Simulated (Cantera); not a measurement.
Input (Python, Cantera):

```python
import numpy as np
import cantera as ct

gas = ct.Solution("gri30.yaml")
gas.TPX = 1650, 1100000, {'C2H4': 0.49, 'O2': 1.67, 'N2': 9}
reactor = ct.IdealGasReactor(gas, energy="on", clone=False)
net = ct.ReactorNet([reactor])
net.rtol, net.atol = 1e-08, 1e-16
show = ['C2H4', 'O2', 'H', 'NO', 'O']
times = np.geomspace(1e-06, 1, 16)

steps = ct.SolutionArray(gas, extra=["t"])
rows = []
print(f"{'t/s':>10s}{'T/K':>9s}{'P/Pa':>11s}" + "".join(f"{s:>11s}" for s in show))
for t in times:
    while net.time < t:
        t_next = net.step()
        steps.append(gas.state, t=t_next)
    rows.append([np.interp(t, steps.t, y) for y in (steps.T, steps.P, *steps(*show).X.T)])
    print(f"{t:10.3e}{rows[-1][0]:9.1f}{rows[-1][1]:11.4g}" + "".join(f"{x:11.3e}" for x in rows[-1][2:]))
rate = np.gradient(steps.T, steps.t)
print("integrator steps:", len(steps.t))
if steps.T.max() > steps.T[0] + 200:
    print(f"time of steepest temperature rise: {steps.t[rate.argmax()]:.4e} s")
gas.TPX = 1650, 1100000, {'C2H4': 0.49, 'O2': 1.67, 'N2': 9}
gas.equilibrate("UV")
print(f"equilibrium (UV): T = {gas.T:.1f} K  " + "  ".join(f"{s} {gas[s].X[0]:.3e}" for s in show))
```

It prints:

```
       t/s      T/K       P/Pa       C2H4         O2          H         NO          O
 1.000e-06   1650.0    1.1e+06  4.388e-02  1.496e-01  1.729e-06  2.347e-13  8.387e-07
 2.512e-06   1858.5   1.26e+06  2.221e-02  1.237e-01  1.223e-03  9.445e-08  5.913e-04
 6.310e-06   2996.8  2.057e+06  7.613e-22  3.045e-02  3.680e-03  9.163e-04  6.042e-03
 1.585e-05   3048.1  2.085e+06  6.388e-22  2.759e-02  2.869e-03  3.724e-03  4.883e-03
 3.981e-05   3038.3  2.078e+06  6.690e-22  2.544e-02  2.803e-03  8.762e-03  4.541e-03
 1.000e-04   3027.4   2.07e+06  7.066e-22  2.321e-02  2.736e-03  1.408e-02  4.187e-03
 2.512e-04   3023.6  2.067e+06  7.214e-22  2.244e-02  2.713e-03  1.593e-02  4.066e-03
 6.310e-04   3023.4  2.067e+06  7.220e-22  2.241e-02  2.712e-03  1.600e-02  4.061e-03
 1.585e-03   3023.4  2.067e+06  7.220e-22  2.241e-02  2.712e-03  1.600e-02  4.061e-03
 3.981e-03   3023.4  2.067e+06  7.220e-22  2.241e-02  2.712e-03  1.600e-02  4.061e-03
 1.000e-02   3023.4  2.067e+06  7.220e-22  2.241e-02  2.712e-03  1.600e-02  4.061e-03
 2.512e-02   3023.4  2.067e+06  7.220e-22  2.241e-02  2.712e-03  1.600e-02  4.061e-03
 6.310e-02   3023.4  2.067e+06  7.220e-22  2.241e-02  2.712e-03  1.600e-02  4.061e-03
 1.585e-01   3023.4  2.067e+06  7.220e-22  2.241e-02  2.712e-03  1.600e-02  4.061e-03
 3.981e-01   3023.4  2.067e+06  7.220e-22  2.241e-02  2.712e-03  1.600e-02  4.061e-03
 1.000e+00   3023.4  2.067e+06  7.220e-22  2.241e-02  2.712e-03  1.600e-02  4.061e-03
integrator steps: 1628
time of steepest temperature rise: 2.8972e-06 s
equilibrium (UV): T = 3023.4 K  C2H4 7.985e-22  O2 2.241e-02  H 2.712e-03  NO 1.600e-02  O 4.061e-03
```

Computed with Cantera and GRI-Mech 3.0 (53 species, 325 reactions). GRI-Mech 3.0 was tuned for natural gas; its chemistry of ethylene as a main component is partial and can be far from experiment. Above 3000 K some thermodynamic fits are extrapolated.
